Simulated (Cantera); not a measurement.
## Al + NH3 + CO (metals in furnace atmospheres)

A closed system holds: 1 mol Al, 10 mol NH3, 90 mol CO.

Method: chemical equilibrium by Gibbs-energy minimisation in Cantera with the NASA 1993 tables (ideal gas, pure condensed phases). Candidate condensed phases: Al, AlN, Al2O3, C, C6H6, C7H8, C8H18, H2O; 148 gas species. Mutual solubility and eutectic melting of coexisting phases are not modelled. Condensed phases not in the tables: aluminium oxynitride. Rates play no part.

Question: Map the stable condensed phases over T = 1300, 1350, 1400, 1450, 1500, 1550, 1600, 1650, 1700, 1750, 1800, 1850, 1900 K and P in Pa = 10, 48, 230, 1100, 5500, 26000, 130000, 620000, 3000000.

Answer: 
```
T in K \ P in Pa
              10      48     230    1100    5500   26000  130000  620000 3000000
   1900        A       A       A       A       B       C       C       C       C
   1850        A       A       A       B       D       C       C       C       C
   1800        A       A       A       B       C       C       C       C       C
   1750        A       A       B       D       C       C       C       C       C
   1700        A       A       B       D       C       C       C       C       C
   1650        A       B       D       C       C       C       C       C       C
   1600        B       B       D       C       C       C       C       C       C
   1550        B       D       C       C       C       C       C       C       C
   1500        B       E       C       C       C       C       C       C       C
   1450        D       C       C       C       C       C       C       C       C
   1400        C       C       C       C       C       C       C       C       C
   1350        C       C       C       C       C       C       C       C       C
   1300        C       C       C       C       C       C       C       C       C
```
A: gas only; B: AlN; C: Al2O3 + C; D: AlN + Al2O3; E: AlN + Al2O3 + C.
